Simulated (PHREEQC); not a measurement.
Make-up at 25 °C: 44 mmol/kgw MnSO4 and 4.6 mmol/kgw NaAsO2. Closed to the air; pH follows from the charge balance.

The numbers come from PHREEQC with the ion-association model, wateq4f.dat.

This is a speciation only: nothing precipitates in the calculation.

Estimate the pH, ionic strength.

pH 9.51; ionic strength 0.110 mol/kgw.

In which forms is Mn present?

Mn+2 59 %, MnSO4 39 %, MnOH+ 2.5 % of the Mn.

The solution is supersaturated, for example in Pyrochroite, so a real one may precipitate; this is no full list. Complexes and solids missing from the database can't appear.
